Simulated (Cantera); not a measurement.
A perfectly stirred reactor is fed with 5.65 % C₂H₆, 19.8 % O₂, 74.6 % N₂, at 9.10 bar; it is adiabatic with a 575 K inlet, and is followed from long to short residence time, starting on the burning branch (τ in s: 0.2, 0.062, 0.019, 0.006, 0.0019, 0.00058, 0.00018, 5.6e-05, 1.7e-05).

Cantera simulation using GRI-Mech 3.0 (53 species, 325 reactions); the numbers are that mechanism's predictions, not measurements.

Problem. Predict: blow-out, bracketed by the residence times tried; x(C₂H₆) at τ = 0.200 s; x(O₂) at τ = 0.200 s; x(H₂O) at τ = 0.200 s; x(HO₂) at τ = 0.200 s; x(CH₃) at τ = 0.200 s; x(C₂H₆) at τ = 1.90 ms; x(O₂) at τ = 1.90 ms; x(H₂O) at τ = 1.90 ms; x(HO₂) at τ = 1.90 ms; x(CH₃) at τ = 1.90 ms.

Solution. 
```
Quantity                                                                          Result
------------------------------------------------  --------------------------------------
blow-out, bracketed by the residence times tried  burning at 17.0 µs, the shortest tried
x(C₂H₆) at τ = 0.200 s                                                           1.10e-8
x(O₂) at τ = 0.200 s                                                             0.00543
x(H₂O) at τ = 0.200 s                                                              0.158
x(HO₂) at τ = 0.200 s                                                            1.78e-6
x(CH₃) at τ = 0.200 s                                                            1.04e-7
x(C₂H₆) at τ = 1.90 ms                                                           1.11e-6
x(O₂) at τ = 1.90 ms                                                             0.00800
x(H₂O) at τ = 1.90 ms                                                              0.156
x(HO₂) at τ = 1.90 ms                                                            3.03e-6
x(CH₃) at τ = 1.90 ms                                                            7.14e-6
```
